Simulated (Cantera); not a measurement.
A closed system holds: 1 mol Fe, 5.8 mol NH₃, 0.53 mol CO, at 975 °C and 1.28 Torr.

Method: chemical equilibrium by Gibbs-energy minimisation in Cantera with the NASA 1993 tables (ideal gas, pure condensed phases). Candidate condensed phases: C, C₆H₆, C₇H₈, C₈H₁₈, Fe, Fe(CO)₅, FeO, Fe(OH)₂, Fe(OH)₃, Fe₂O₃, Fe₃O₄, H₂O; 140 gas species. Equilibrium is a limit: real reactors are often held back by kinetics, nucleation or transport.

Problem. What is the equilibrium state?

Solution. 
- x(H₂) = 0.717
- x(N₂) = 0.239
- x(CO) = 0.0437
- x(H) = 9.59e-6
- x(H₂O) = 6.97e-6
- x(HCN) = 6.05e-6
- x(CH₄) = 1.15e-6
- n(Fe(γ)) = 1.000 mol
- gas amount = 12.13 mol
- log10 activity of C(graphite) (absent) = -0.93
- log10 activity of Fe(OH)₂(s) (absent) = -17.71
- log10 activity of Fe(OH)₃(s) (absent) = -29.01
